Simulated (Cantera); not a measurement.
Input (Python, Cantera) and output of one run.

```python
import numpy as np
import cantera as ct

gas_names = """
    N NO NO2 NO3 N2 N2O O O2 O3 Si SiN SiO SiO2 Si2 Si2N Si3
""".split()
cond_names = """
    Si(cr) Si(L) SiO2(Lqz) SiO2(hqz) SiO2(L) Si2N2O(s) Si3N4(a)
""".split()


# ... load() reads the species with a 1 bar reference pressure and builds the phases ...
atoms = {
    'SiO2': {'Si': 1, 'O': 2},
    'N2': {'N': 2},
}
top_T = {'Si2N2O(s)': 2100, 'Si3N4(a)': 2400}  # K; cautious upper limits of use, not melting points


# ... equilibrate(T, P, feed) seeds the gas with the atoms and calls Mixture.equilibrate('TP', solver="vcs", rtol=1e-11, max_steps=5000) ...
results = []
P = 133.322  # Pa
for T in [1575, 1675, 1775, 1875, 1975, 2075, 2175, 2275, 2375, 2475, 2575, 2675, 2775]:
    for m in [0.011, 0.033, 0.1, 0.32, 1, 3.1, 9.8]:
        feed = {'SiO2': 1, 'N2': m}  # mol
        mix = equilibrate(T, P, feed)
        results.append((T, P, feed, dict(zip(mix.species_names, mix.species_moles))))

for T, P, feed, n in results:
    print(f"{T:7g} {feed['N2']:10.4g}  " + (" + ".join(c for c in cond_names if n.get(c, 0) > 1e-12) or "gas only"))
```

Output:

```
   1575      0.011  SiO2(hqz)
   1575      0.033  SiO2(hqz)
   1575        0.1  SiO2(hqz)
   1575       0.32  SiO2(hqz)
   1575          1  SiO2(hqz)
   1575        3.1  SiO2(hqz)
   1575        9.8  SiO2(hqz)
   1675      0.011  SiO2(hqz)
   1675      0.033  SiO2(hqz)
   1675        0.1  SiO2(hqz)
   1675       0.32  SiO2(hqz)
   1675          1  SiO2(hqz)
   1675        3.1  SiO2(hqz)
   1675        9.8  SiO2(hqz)
   1775      0.011  SiO2(L)
   1775      0.033  SiO2(L)
   1775        0.1  SiO2(L)
   1775       0.32  SiO2(L)
   1775          1  SiO2(L)
   1775        3.1  SiO2(L)
   1775        9.8  SiO2(L)
   1875      0.011  SiO2(L)
   1875      0.033  SiO2(L)
   1875        0.1  SiO2(L)
   1875       0.32  SiO2(L)
   1875          1  SiO2(L)
   1875        3.1  SiO2(L)
   1875        9.8  SiO2(L)
   1975      0.011  SiO2(L)
   1975      0.033  SiO2(L)
   1975        0.1  SiO2(L)
   1975       0.32  SiO2(L)
   1975          1  SiO2(L)
   1975        3.1  SiO2(L)
   1975        9.8  SiO2(L)
   2075      0.011  SiO2(L)
   2075      0.033  SiO2(L)
   2075        0.1  SiO2(L)
   2075       0.32  SiO2(L)
   2075          1  SiO2(L)
   2075        3.1  SiO2(L)
   2075        9.8  SiO2(L)
   2175      0.011  SiO2(L)
   2175      0.033  SiO2(L)
   2175        0.1  SiO2(L)
   2175       0.32  SiO2(L)
   2175          1  SiO2(L)
   2175        3.1  SiO2(L)
   2175        9.8  gas only
   2275      0.011  SiO2(L)
   2275      0.033  SiO2(L)
   2275        0.1  SiO2(L)
   2275       0.32  SiO2(L)
   2275          1  SiO2(L)
   2275        3.1  gas only
   2275        9.8  gas only
   2375      0.011  gas only
   2375      0.033  gas only
   2375        0.1  gas only
   2375       0.32  gas only
   2375          1  gas only
   2375        3.1  gas only
   2375        9.8  gas only
   2475      0.011  gas only
   2475      0.033  gas only
   2475        0.1  gas only
   2475       0.32  gas only
   2475          1  gas only
   2475        3.1  gas only
   2475        9.8  gas only
   2575      0.011  gas only
   2575      0.033  gas only
   2575        0.1  gas only
   2575       0.32  gas only
   2575          1  gas only
   2575        3.1  gas only
   2575        9.8  gas only
   2675      0.011  gas only
   2675      0.033  gas only
   2675        0.1  gas only
   2675       0.32  gas only
   2675          1  gas only
   2675        3.1  gas only
   2675        9.8  gas only
   2775      0.011  gas only
   2775      0.033  gas only
   2775        0.1  gas only
   2775       0.32  gas only
   2775          1  gas only
   2775        3.1  gas only
   2775        9.8  gas only
```

Equilibrium computed with Cantera from the NASA thermochemical tables; the gas is ideal and each condensed phase is pure. The tables hold silica as quartz up to 1696 K and as liquid above; real silica turns to tridymite and cristobalite and melts near 1996 K.
